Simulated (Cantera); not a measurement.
A Cantera script and what it prints.

```python
import numpy as np
import cantera as ct

gas_names = """
    O2 N2
""".split()
cond_names = """
    AL(cr) ALN(s) AL2O3(a)
""".split()


# ... load() reads the species with a 1 bar reference pressure and builds the phases ...
species = {s.name: s for s in load("nasa_gas.yaml", gas_names) + load("nasa_condensed.yaml", cond_names)}
T = 900
g = {n: (s.thermo.h(T) - T * s.thermo.s(T)) / (ct.gas_constant * T * np.log(10)) for n, s in species.items()}
valid = cond_names  # the entries whose range holds T


def stable(la, lb):
    # potentials (over RT ln 10) of the two non-metals from log10 p(O2) and log10 p(N2) in bar
    mu = {}
    mu["O"] = (g["O2"] + la) / 2
    mu["N"] = (g["N2"] + lb) / 2
    cost = {}
    for n in valid:
        c = species[n].composition
        cost[n] = (g[n] - sum(c.get(e, 0) * m for e, m in mu.items())) / c["Al"]
    return min(cost, key=cost.get)


results = []
for lb in [1, -0.9, -2.8, -4.7, -6.6, -8.5, -10.4, -12.3, -14.2, -16.1, -18]:
    row = [stable(la, lb) for la in [-47, -44.5, -41.9, -39.4, -36.9, -34.4, -31.8, -29.3, -26.8, -24.3, -21.7, -19.2, -16.7, -14.2, -11.6, -9.1, -6.6, -4.1, -1.5, 1]]
    results.append(row)
    print(f"{lb:6.1f}  " + " ".join(f"{valid.index(n):x}" for n in row))
print("key: " + ", ".join(f"{i:x} {n}" for i, n in enumerate(valid)))
```

It prints:

```
   1.0  1 1 1 1 1 2 2 2 2 2 2 2 2 2 2 2 2 2 2 2
  -0.9  1 1 1 1 2 2 2 2 2 2 2 2 2 2 2 2 2 2 2 2
  -2.8  1 1 1 1 2 2 2 2 2 2 2 2 2 2 2 2 2 2 2 2
  -4.7  1 1 1 2 2 2 2 2 2 2 2 2 2 2 2 2 2 2 2 2
  -6.6  1 1 1 2 2 2 2 2 2 2 2 2 2 2 2 2 2 2 2 2
  -8.5  1 1 2 2 2 2 2 2 2 2 2 2 2 2 2 2 2 2 2 2
 -10.4  1 1 2 2 2 2 2 2 2 2 2 2 2 2 2 2 2 2 2 2
 -12.3  1 2 2 2 2 2 2 2 2 2 2 2 2 2 2 2 2 2 2 2
 -14.2  1 2 2 2 2 2 2 2 2 2 2 2 2 2 2 2 2 2 2 2
 -16.1  2 2 2 2 2 2 2 2 2 2 2 2 2 2 2 2 2 2 2 2
 -18.0  2 2 2 2 2 2 2 2 2 2 2 2 2 2 2 2 2 2 2 2
key: 0 AL(cr), 1 ALN(s), 2 AL2O3(a)
```

Source: NASA polynomial tables (part measured, part estimated), evaluated in Cantera.
